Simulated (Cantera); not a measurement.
Input: 1 mol SiC, 1.6 mol H₂.

Cantera equilibrium calculation (NASA polynomials, part measured and part estimated; ideal gas, pure solids and liquids). Candidate condensed phases: C, C₆H₆, C₇H₈, C₈H₁₈, Si, SiC; 87 gas species. Mutual solubility and eutectic melting of coexisting phases are not modelled. The numbers say what is thermodynamically allowed, not how fast it happens.

Problem. What condenses at these points (T in °C, P in Pa): (2475, 63000); (2275, 16); (2175, 1); (2250, 4000); (2350, 1000); (2325, 4); (2475, 1000000); (2450, 1)?

Solution. 
```
T (°C)  P in Pa  condensed phases  Si condensed (%)
------  -------  ----------------  ----------------
2475      63000               SiC              92.2
2275         16                 C               0.0
2175          1                 C               0.0
2250       4000           C + SiC              89.4
2350       1000                 C               0.0
2325          4          gas only               0.0
2475    1000000          Si + SiC              98.7
2450          1          gas only               0.0
```
